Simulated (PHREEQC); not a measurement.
Part of a PHREEQC output (ion-association model, wateq4f.dat) (species under 1e-09 mol/kgw left out):

```
Initial solution 1.

-----------------------------Solution composition------------------------------

	Elements           Molality       Moles

	B                 8.400e-04   8.400e-04
	F                 6.494e-01   6.494e-01
	N(-3)             2.520e-01   2.520e-01
	S(6)              6.800e-02   6.800e-02
	Si                7.100e-02   7.100e-02

----------------------------Description of solution----------------------------

                                       pH  =   1.934      Charge balance
                                       pe  =   4.000
                        Activity of water  =   0.990
                 Ionic strength (mol/kgw)  =   3.466e-01
                       Mass of water (kg)  =   1.000e+00
                 Total alkalinity (eq/kg)  =  -5.334e-01
                       Temperature (°C)  =  65.00
                  Electrical balance (eq)  =  -5.257e-12
 Percent error, 100*(Cat-|An|)/(Cat+|An|)  =  -0.00
                               Iterations  =   9
                                  Total H  = 1.122673e+02
                                  Total O  = 5.577822e+01

----------------------------Distribution of species----------------------------

                                               Log       Log       Log    mole V
   Species          Molality    Activity  Molality  Activity     Gamma  cm³/mol

   H+              1.523e-02   1.163e-02    -1.817    -1.934    -0.117      0.00
   H2O             5.551e+01   9.900e-01     1.744    -0.004     0.000     18.37
B             8.400e-04
   BF4-            8.361e-04   5.066e-04    -3.078    -3.295    -0.218     (0)
   BF3OH-          3.819e-06   2.315e-06    -5.418    -5.636    -0.218     (0)
   BF2(OH)2-       1.180e-07   7.150e-08    -6.928    -7.146    -0.218     (0)
   H3BO3           4.156e-09   4.502e-09    -8.381    -8.347     0.035     (0)
F             6.494e-01
   HF              1.671e-01   1.810e-01    -0.777    -0.742     0.035     (0)
   SiF6-2          7.100e-02   1.575e-02    -1.149    -1.803    -0.654     (0)
   H2F2            1.680e-02   1.820e-02    -1.775    -1.740     0.035     (0)
   F-              7.455e-03   4.790e-03    -2.128    -2.320    -0.192     (0)
   HF2-            5.929e-03   3.809e-03    -2.227    -2.419    -0.192     (0)
   BF4-            8.361e-04   5.066e-04    -3.078    -3.295    -0.218     (0)
   BF3OH-          3.819e-06   2.315e-06    -5.418    -5.636    -0.218     (0)
   BF2(OH)2-       1.180e-07   7.150e-08    -6.928    -7.146    -0.218     (0)
N(-3)         2.520e-01
   NH4+            2.347e-01   1.672e-01    -0.630    -0.777    -0.147     (0)
   NH4SO4-         1.732e-02   1.189e-02    -1.761    -1.925    -0.163     (0)
   NH3             9.761e-08   9.761e-08    -7.010    -7.010     0.000     (0)
S(6)          6.800e-02
   SO4-2           2.568e-02   5.518e-03    -1.590    -2.258    -0.668     (0)
   HSO4-           2.499e-02   1.682e-02    -1.602    -1.774    -0.172     (0)
   NH4SO4-         1.732e-02   1.189e-02    -1.761    -1.925    -0.163     (0)
Si            7.100e-02
   SiF6-2          7.100e-02   1.575e-02    -1.149    -1.803    -0.654     (0)
   H4SiO4          1.072e-09   1.162e-09    -8.970    -8.935     0.035     (0)

------------------------------Saturation indices-------------------------------

  Phase               SI** log IAP   log K(338 K,   1 atm)

  Chalcedony       -5.78     -8.93   -3.14  SiO2
  Cristobalite     -5.82     -8.93   -3.11  SiO2
  H2(g)           -11.87    -15.17   -3.30  H2
  H2O(g)           -0.60     -0.00    0.60  H2O
  NH3(g)           -8.07     -7.01    1.06  NH3
  O2(g)           -47.59    -50.66   -3.08  O2
  Quartz           -5.47     -8.93   -3.46  SiO2
  Silicagel        -6.29     -8.93   -2.63  SiO2
  SiO2(a)          -6.50     -8.93   -2.42  SiO2

**For a gas, SI = log10(fugacity). Fugacity = pressure * phi / 1 atm.
  For ideal gases, phi = 1.
```

**Question.** What share of the S does its main species hold, and what mean charge does dissolved S carry?

**Answer.** SO4-2 holds 38 % of the S; over all its species the charge per S is -1.38.

No solid was allowed to form. wateq4f.dat counts part of the HF as a dimer, H2F2, which phreeqc.dat doesn't know; its constant is uncertain. Away from 25 °C the constants follow the database's enthalpies or fits; those with neither stay at their 25 °C values. SiF6-2 is the database's only silicon fluoride. Real BF4- forms and hydrolyses slowly; the run takes it at equilibrium. Rows of some solids may be left out of the saturation table. The pe isn't typed and stays at its default of 4, so the indices of metals, sulfur and redox gases mean little. Solids whose constants lack an enthalpy keep their 25 °C log K in the table.
